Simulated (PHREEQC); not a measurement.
Part of a PHREEQC output (ion-association model, phreeqc.dat) (species under 1e-09 mol/kgw left out):

```
Initial solution 1.

-----------------------------Solution composition------------------------------

	Elements           Molality       Moles

	C(4)              1.080e+00   1.080e+00
	K                 1.080e+00   1.080e+00
	Na                1.200e-01   1.200e-01

----------------------------Description of solution----------------------------

                                       pH  =   8.511      Charge balance
                                       pe  =   4.000
    Specific Conductance (µS/cm,  49°C)  = 125518
                        Density (g/cm³)  =   1.05686
                               Volume (L)  =   1.05096
                        Activity of water  =   0.962
                 Ionic strength (mol/kgw)  =   1.226e+00
                       Mass of water (kg)  =   1.000e+00
                 Total alkalinity (eq/kg)  =   1.200e+00
                       Total CO2 (mol/kg)  =   1.080e+00
                       Temperature (°C)  =  49.00
                  Electrical balance (eq)  =   2.756e-13
 Percent error, 100*(Cat-|An|)/(Cat+|An|)  =   0.00
                               Iterations  =   7
                                  Total H  = 1.119669e+02
                                  Total O  = 5.874345e+01

----------------------------Distribution of species----------------------------

                                               Log       Log       Log    mole V
   Species          Molality    Activity  Molality  Activity     Gamma  cm³/mol

   OH-             2.918e-05   1.611e-05    -4.535    -4.793    -0.258     -1.18
   H+              4.222e-09   3.080e-09    -8.375    -8.511    -0.137      0.00
   H2O             5.551e+01   9.622e-01     1.744    -0.017     0.000     18.23
C(4)          1.080e+00
   HCO3-           9.436e-01   5.986e-01    -0.025    -0.223    -0.198     29.22
   CO3-2           7.961e-02   1.289e-02    -1.099    -1.890    -0.791     -1.05
   NaCO3-          4.316e-02   3.556e-02    -1.365    -1.449    -0.084      7.71
   NaHCO3          1.082e-02   1.434e-02    -1.966    -1.843     0.123      1.80
   CO2             2.793e-03   3.703e-03    -2.554    -2.431     0.123     35.61
   (CO2)2          3.788e-07   5.023e-07    -6.422    -6.299     0.123     71.22
K             1.080e+00
   K+              1.080e+00   6.219e-01     0.033    -0.206    -0.240     10.49
Na            1.200e-01
   Na+             6.603e-02   4.832e-02    -1.180    -1.316    -0.136      0.53
   NaCO3-          4.316e-02   3.556e-02    -1.365    -1.449    -0.084      7.71
   NaHCO3          1.082e-02   1.434e-02    -1.966    -1.843     0.123      1.80

------------------------------Saturation indices-------------------------------

  Phase               SI** log IAP   log K(322 K,   1 atm)

  CO2(g)           -0.73     -2.43   -1.70  CO2
  H2(g)           -25.13    -28.27   -3.14  H2
  H2O(g)           -0.95     -0.02    0.94  H2O
  O2(g)           -25.68    -28.71   -3.03  O2

**For a gas, SI = log10(fugacity). Fugacity = pressure * phi / 1 atm.
  For ideal gases, phi = 1.
```

Task: What share of the C does its main species hold, and what mean charge does dissolved C carry?

Result: HCO3- holds 87 % of the C; over all its species the charge per C is -1.06.

This is a speciation only: nothing precipitates in the calculation. Ionic strength above about 0.7 mol/kgw puts this run outside the model's range. At this temperature some constants are extrapolated from 25 °C, and those without enthalpy data are left unchanged. Rows of some solids may be left out of the saturation table. The pe isn't typed and stays at its default of 4, so the indices of metals, sulfur and redox gases mean little. Solids whose constants lack an enthalpy keep their 25 °C log K in the table.
